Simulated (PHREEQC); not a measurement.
PHREEQC input (ion-association model, wateq4f.dat):

```
SOLUTION 1
  temp 25
  units mol/kgw
  pH 7 charge
  F 0.124
  Cs 0.11
END
```

Output (species under 1e-08 mol/kgw left out):

```
Initial solution 1.

-----------------------------Solution composition------------------------------

	Elements           Molality       Moles

	Cs                1.100e-01   1.100e-01
	F                 1.240e-01   1.240e-01

----------------------------Description of solution----------------------------

                                       pH  =   4.092      Charge balance
                                       pe  =   4.000
                        Activity of water  =   0.996
                 Ionic strength (mol/kgw)  =   1.101e-01
                       Mass of water (kg)  =   1.000e+00
                 Total alkalinity (eq/kg)  =  -1.400e-02
                       Temperature (°C)  =  25.00
                  Electrical balance (eq)  =  -9.252e-11
 Percent error, 100*(Cat-|An|)/(Cat+|An|)  =  -0.00
                               Iterations  =   8
                                  Total H  = 1.110264e+02
                                  Total O  = 5.550622e+01

----------------------------Distribution of species----------------------------

                                               Log       Log       Log    mole V
   Species          Molality    Activity  Molality  Activity     Gamma  cm³/mol

   H+              9.846e-05   8.088e-05    -4.007    -4.092    -0.085      0.00
   H2O             5.551e+01   9.961e-01     1.744    -0.002     0.000     18.07
Cs            1.100e-01
   Cs+             1.100e-01   8.534e-02    -0.959    -1.069    -0.110     (0)
F             1.240e-01
   F-              1.061e-01   8.006e-02    -0.974    -1.097    -0.122     (0)
   HF              9.468e-03   9.711e-03    -2.024    -2.013     0.011     (0)
   HF2-            3.955e-03   2.983e-03    -2.403    -2.525    -0.122     (0)
   H2F2            2.396e-04   2.457e-04    -3.621    -3.610     0.011     (0)

------------------------------Saturation indices-------------------------------

  Phase               SI** log IAP   log K(298 K,   1 atm)

  H2(g)           -16.18    -19.33   -3.15  H2
  H2O(g)           -1.51     -0.00    1.51  H2O
  O2(g)           -50.82    -53.71   -2.89  O2

**For a gas, SI = log10(fugacity). Fugacity = pressure * phi / 1 atm.
  For ideal gases, phi = 1.
```

Precipitation was switched off in this run. Complexes and solids missing from the database can't appear. Rows of some solids may be left out of the saturation table. The pe isn't typed and stays at its default of 4, so the indices of metals, sulfur and redox gases mean little.
